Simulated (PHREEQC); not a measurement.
# Leach liquor: an equilibrium model

Consider water at 80 °C with 0.028 mol H2SO4, 0.0082 mol ZnSO4 and 0.22 mol MgSO4 per kg of water. Closed to the air; pH follows from the charge balance.

All values are PHREEQC results (ion-association model, wateq4f.dat), not measurements.

Each row changes one thing in this solution. Precipitation was switched off in this run.

```json
[
 {"case": "as made", "pH": "2.15", "ionic strength (mol/kgw)": "0.269", "Mg+2 (mol/kgw)": "0.0659", "SO4-2 (mol/kgw)": "0.0498", "HSO4- (mol/kgw)": "0.0468", "MgOH+ (mol/kgw)": "8.67e-10", "SI of Epsomite (MgSO4:7H2O)": "-1.87", "SI of Brucite (Mg(OH)2)": "-11.18"},
 {"case": "MgSO4 from 0.22 to 0.242 mol/kgw", "pH": "2.17", "ionic strength (mol/kgw)": "0.287", "Mg+2 (mol/kgw)": "0.0707", "SO4-2 (mol/kgw)": "0.0541", "HSO4- (mol/kgw)": "0.0472", "MgOH+ (mol/kgw)": "9.69e-10", "SI of Epsomite (MgSO4:7H2O)": "-1.83", "SI of Brucite (Mg(OH)2)": "-11.11"},
 {"case": "ZnSO4 replaced by KHSO4 at the same molality", "pH": "2.08", "ionic strength (mol/kgw)": "0.267", "Mg+2 (mol/kgw)": "0.0669", "SO4-2 (mol/kgw)": "[?]", "HSO4- (mol/kgw)": "0.0534", "MgOH+ (mol/kgw)": "7.53e-10", "SI of Epsomite (MgSO4:7H2O)": "-1.88", "SI of Brucite (Mg(OH)2)": "[?]"},
 {"case": "H2SO4 left out", "pH": "5.63", "ionic strength (mol/kgw)": "0.234", "Mg+2 (mol/kgw)": "0.0555", "SO4-2 (mol/kgw)": "0.0574", "HSO4- (mol/kgw)": "1.86e-5", "MgOH+ (mol/kgw)": "2.25e-6", "SI of Epsomite (MgSO4:7H2O)": "-1.85", "SI of Brucite (Mg(OH)2)": "-4.28"},
 {"case": "ZnSO4 left out", "pH": "2.14", "ionic strength (mol/kgw)": "0.256", "Mg+2 (mol/kgw)": "0.0663", "SO4-2 (mol/kgw)": "0.0477", "HSO4- (mol/kgw)": "0.0466", "MgOH+ (mol/kgw)": "[?]", "SI of Epsomite (MgSO4:7H2O)": "-1.88", "SI of Brucite (Mg(OH)2)": "-11.19"}
]
```

### Question
What belongs in the gaps?

### Answer

- ZnSO4 replaced by KHSO4 at the same molality, SO4-2 (mol/kgw): 0.0485
- ZnSO4 replaced by KHSO4 at the same molality, SI of Brucite (Mg(OH)2): -11.31
- ZnSO4 left out, MgOH+ (mol/kgw): 8.58e-10

Complexes and solids missing from the database can't appear. At this temperature some constants are extrapolated from 25 °C, and those without enthalpy data are left unchanged.
